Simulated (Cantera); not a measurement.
A perfectly stirred reactor is fed with 4.00 % C₂H₆, 13.6 % O₂, 82.4 % N₂, at 100000 Pa; it is adiabatic with a 750 K inlet, and is followed from long to short residence time, starting on the burning branch (τ in s: 0.066, 0.03, 0.013, 0.006, 0.0027, 0.0012, 0.00054, 0.00024, 0.00011, 4.8e-05, 2.2e-05, 9.7e-06).

Detailed kinetics in Cantera: GRI-Mech 3.0 (53 species, 325 reactions).

One state of this run: T (K) = 2045; x C₂H₆ = 1.94e-6; x O₂ = 0.00631; x H₂ = 0.00590; x O = 0.000758; x C₂H₄ = 3.20e-6; x CH₂CO = 9.54e-7; x H = 0.00176. x: mole fraction; the columns are a selection and need not sum to one.

Question: Which value of τ (s) does it belong to?
A. 0.0060
B. 0.013
C. 9.7e-6
D. 0.00054

Answer: B, 0.013
